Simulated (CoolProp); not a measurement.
Properties of CF3OCH3 (HFE-143m) along the isotherm 146.85 °C.

Values from CoolProp's reference Helmholtz-energy equation of state, Akasaka 2012.

```csv
p (bar),phase,cv (kJ/(kg K)),expansivity (1/kK),fugacity coefficient
0.228,gas,1.037,2.395,0.9984
0.405,gas,1.037,2.406,0.9972
0.72,gas,1.037,2.425,0.9950
1.28,gas,1.039,2.460,0.9911
2.28,gas,1.040,2.524,0.9842
4.05,gas,1.044,2.643,0.9721
7.2,gas,1.050,2.872,0.9507
12.8,gas,1.060,3.347,0.9132
22.8,gas,1.080,4.507,0.8481
40.5,supercritical,1.117,8.637,0.7380
72,supercritical,1.150,16.92,0.5642
```
